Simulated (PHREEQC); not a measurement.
**Reverse-osmosis reject: an equilibrium model**

Synthetic water in mmol/kgw, 25 °C, pH 6.63: Na 91.3; K 0.000455; Ca 18; Mg 2.08; Cl 128; S(6) 1.21; Alkalinity (meq/kgw) 0.0276; Ba 0.02; Sr 0.0614.

Cl is adjusted to close the charge balance.
Valence states are taken as typed.

All values are PHREEQC results (Pitzer model, pitzer.dat), not measurements.

This is a speciation only: nothing precipitates in the calculation.

Q: What specific conductance, density, osmotic coefficient does the model give?

A: specific conductance 13300 µS/cm; density 1.003 g/cm³; osmotic coefficient 0.909.

Q: In which forms is C present?

A: HCO3- 70 %, CO2 30 % of the C.

The solution is supersaturated, for example in Barite, so a real one may precipitate; this is no full list. Species that the database lacks are ignored.
